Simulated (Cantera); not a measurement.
Charge: 1 mol CH3OH, 2.4 mol NH3, equilibrated at 1150 K and 6500000 Pa.

These are equilibrium values from Cantera (NASA tables, ideal gas, pure condensed phases), not measurements of a reactor. Candidate condensed phases: C, C6H6, C7H8, C8H18, H2O; 136 gas species. The ideal-gas law is rough above about 30 bar. Equilibrium is a limit: real reactors are often held back by kinetics, nucleation or transport.

Base state: H2 0.516, N2 0.193, CH4 0.131, H2O 0.126, CO 0.0258, CO2 0.00529, NH3 0.00258, C2H6 1.86e-5 (mole fractions); condensed: gas only.

Problem. What changes in the equilibrium state with this change: NH3 from 2.4 to 0.041 mol?

Solution. 
```
species            before     after
----------------  -------  --------
H2                  0.516     0.372
CH4                 0.131     0.211
H2O                 0.126     0.182
N2                  0.193   0.00952
CO                 0.0258     0.160
CO2               0.00529    0.0657
NH3               0.00258  0.000351
C2H6              1.86e-5   6.66e-5
C(graphite), mol        0    0.0774
```
